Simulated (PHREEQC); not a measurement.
A solution holds 4.6 mol NaCl, 0.024 mol H3BO3 and 0.27 mol MgCl2 per kg of water, at 25 °C. Closed to the air; pH follows from the charge balance.

Computed with PHREEQC (Pitzer model, pitzer.dat).

```csv
quantity,before,after
B(OH)4- (mol/kgw),4.24e-6,5.26e-6
MgB(OH)4+ (mol/kgw),2.63e-6,4.23e-6
B3O3(OH)4- (mol/kgw),1.99e-7,1.86e-7
MgOH+ (mol/kgw),3.54e-8,1.22e-8
SI of Halite (NaCl),-0.28,-2.27
"SI of Boric_acid,s (B(OH)3)",-1.57,-1.55
```

Task: Which change was made?
(A) 0.81 mol/kgw MgBr2 added
(B) H3BO3 from 0.024 to 0.0048 mol/kgw
(C) MgCl2 from 0.27 to 0.54 mol/kgw
(D) NaCl from 4.6 to 0.46 mol/kgw

Result: D, NaCl from 4.6 to 0.46 mol/kgw

Precipitation was switched off in this run. In brines, pH and single-ion activities rest on the MacInnes convention.
